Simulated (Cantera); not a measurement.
Source: NASA polynomial tables (part measured, part estimated), evaluated in Cantera. Values are per mole of reaction as written; species without (g) are pure solids or liquids, kept so even where they would boil at 1 bar.

Task: Between 300 and 923 K, where is each reaction favourable under standard conditions?
- 2 B + 3 N₂O(g) = 3 N₂(g) + B₂O₃(g)
- 6 NO₂(g) + 8 BN = 7 N₂(g) + 4 B₂O₃(g)

Result: 
- 2 B + 3 N₂O(g) = 3 N₂(g) + B₂O₃(g): ΔG° is -1137 kJ at 300 K and -1253 kJ at 923 K; it stays negative (K > 1). ΔH° is -1086 kJ and ΔS° 180 J/K at 923 K.
- 6 NO₂(g) + 8 BN = 7 N₂(g) + 4 B₂O₃(g): ΔG° is -1817 kJ at 300 K and -2402 kJ at 923 K; it stays negative (K > 1). ΔH° is -1542 kJ and ΔS° 932 J/K at 923 K.
